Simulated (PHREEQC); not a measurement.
**Hard or scaling water: an equilibrium model**

Solution (40 °C): 0.011 mol/kgw CaSO4, 0.058 mol/kgw NaHCO3 and 2.4e-06 mol/kgw H4SiO4. Closed to the air; pH follows from the charge balance.

Computed with PHREEQC (Pitzer model, pitzer.dat).

Q: Give the saturation index SI = log(IAP/K) of SiO2(a) (SiO2), Glauberite (Na2Ca(SO4)2), Thenardite (Na2SO4), before anything precipitates. Which could form?

A: SiO2(a) -3.09; Glauberite -4.75; Thenardite -4.85. All of them are undersaturated. (pH 7.99.)

Away from 25 °C the constants follow the database's enthalpies or fits; those with neither stay at their 25 °C values.
